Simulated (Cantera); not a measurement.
A closed system holds: 1 mol CF4, 1.4 mol HCl, 0.011 mol F2, at 2625 K and 82.5 Torr.

These are equilibrium values from Cantera (NASA tables, ideal gas, pure condensed phases), not measurements of a reactor. Candidate condensed phases: C, C6H6, C7H8, C8H18; 118 gas species. Gases not in the tables: C2F6 and larger saturated fluorocarbons. The numbers say what is thermodynamically allowed, not how fast it happens.

Base state: HF 0.311, Cl 0.310, F 0.179, CF2 0.173, CF4 0.0107, CF 0.00840, CF3 0.00412, HCl 0.00220 (mole fractions); condensed: C(graphite).

Problem. What changes in the equilibrium state with this change: temperature from 2625 K to 2023 K?

Solution. 
```json
[
 {"species": "HF", "before": "0.311", "after": "0.397"},
 {"species": "Cl", "before": "0.310", "after": "0.352"},
 {"species": "CF4", "before": "0.0107", "after": "0.185"},
 {"species": "F", "before": "0.179", "after": "0.00482"},
 {"species": "CF2", "before": "0.173", "after": "0.0175"},
 {"species": "Cl2", "before": "0.000502", "after": "0.0210"},
 {"species": "HCl", "before": "0.00220", "after": "0.0176"},
 {"species": "C3", "before": "2.87e-5", "after": "<1e-9"},
 {"species": "CF", "before": "0.00840", "after": "2.50e-5"},
 {"species": "CCl2F2", "before": "1.44e-7", "after": "3.26e-5"},
 {"species": "C2F2", "before": "2.88e-5", "after": "1.63e-7"},
 {"species": "H", "before": "8.14e-5", "after": "1.22e-6"},
 {"species": "C(graphite), mol", "before": "0.121", "after": "0.301"}
]
```

Problem. What changes in the equilibrium state with this change: CF4 replaced by CH3F?

Solution. 
```
species            before     after
----------------  -------  --------
HCl               0.00220     0.328
HF                  0.311     0.281
H2                4.04e-7     0.263
Cl                  0.310    0.0572
CF4                0.0107     <1e-9
CF2                 0.173   2.17e-7
F                   0.179  0.000200
H                 8.14e-5    0.0657
CF3               0.00412     <1e-9
C2H2 (acetylene)  7.21e-9   0.00470
C(graphite), mol    0.121     0.963
```
